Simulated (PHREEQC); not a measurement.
## Acid mine or pickling water: speciation

Model water analysis in mmol/kgw, 20 °C, pH 1.85, pe 8.9: Na 9.17; K 2.94; Ca 3.25; Mg 0.806; Cl 3.32; S(6) 22.9; Ba 0.02; Si 0.0423; Fe(3) 0.0329; Zn 0.0134; N(5) 0.0578.

Valence states are taken as typed.

Model: ion-association model, phreeqc.dat, run in PHREEQC.

Each row changes one thing in this solution. Precipitation was switched off in this run.

```tsv
case	ionic strength (mol/kgw)	SO4-2 (mol/kgw)	HSO4- (mol/kgw)	K+ (mol/kgw)	Ca+2 (mol/kgw)	CaSO4 (mol/kgw)	SI of Goethite (FeOOH)	SI of Quartz (SiO2)
as made	0.0507	0.0124	0.00865	0.00284	0.00215	0.000993	-0.05	-0.31
all concentrations times 2 at the same typed pH	0.0923	0.0256	0.0155	0.00554	0.00374	0.00248	-0.03	-0.01
temperature from 20 to 65 °C at the same typed pH	0.0427	0.00692	0.0143	0.00283	0.00229	0.000775	+1.24	-0.91
```

Some of these states are supersaturated (in Barite, Hematite (slow to form), for instance). At this temperature some constants are extrapolated from 25 °C, and those without enthalpy data are left unchanged.
